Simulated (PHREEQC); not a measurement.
Predominance of As at 25 °C: total As 6e-06 mol/kgw, F 0.005, in an inert sodium salt; pH is set by adding NaOH or an inert acid, and the ionic strength runs from 0.016 to 0.15 mol/kgw over the map. No CO2 enters from the air. The second axis is pe, inside the stability field of water, with full redox equilibrium. The run lets Arsenolite, As_native precipitate or redissolve, and no other solid.  Each point names the form that holds most of the As.

All values are PHREEQC results (ion-association model, wateq4f.dat), not measurements.

Q: Which form predominates at each of these points? (1) pH 13, pe 5 (Eh 0.30 V); (2) pH 5, pe 0 (Eh 0.00 V); (3) pH 13, pe 7 (Eh 0.41 V); (4) pH 9, pe 9 (Eh 0.53 V); (5) pH 1, pe 0 (Eh 0.00 V).

A: (1) AsO4-3; (2) H3AsO3 (aq); (3) AsO4-3; (4) HAsO4-2; (5) As_native (solid).

Phases and species missing from the database can't appear, and slow reactions may keep a real system off this map.
